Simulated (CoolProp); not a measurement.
A single-stage vapour-compression cycle with the fluid: evaporating at 252.15 K (dew point), condensing at 284.15 K (bubble point), superheat 8 K, subcooling 8 K, compressor efficiency 0.85, no pressure losses. The same conditions are run with several fluids, on thermodynamics alone (safety and materials aside).

The numbers come from the reference Helmholtz-energy equation of state of each fluid (carbonyl sulfide: Lemmon 2006; propylene: Lemmon 2013; hydrogen chloride: Thol 2018; R123: Younglove 1994; propane: Lemmon 2009; R1123: Akasaka 2020) in CoolProp.

```csv
fluid,cooling COP,pressure ratio,discharge temperature (K),refrigerating effect (kJ/kg),volumetric capacity (kJ/m³)
carbonyl sulfide,6.04,2.70,?,263,2560
propylene,6.12,2.71,307.2,?,2230
hydrogen chloride,5.49,2.38,339.8,319,9070
R123,6.34,4.64,303.0,171,138
propane,?,?,302.9,356,1820
R1123,5.90,2.66,305.4,166,3900
```

Question: Complete the blanks.

Answer: 
- carbonyl sulfide, discharge temperature (K): 329.6
- propylene, refrigerating effect (kJ/kg): 362
- propane, cooling COP: 6.16
- propane, pressure ratio: 2.78
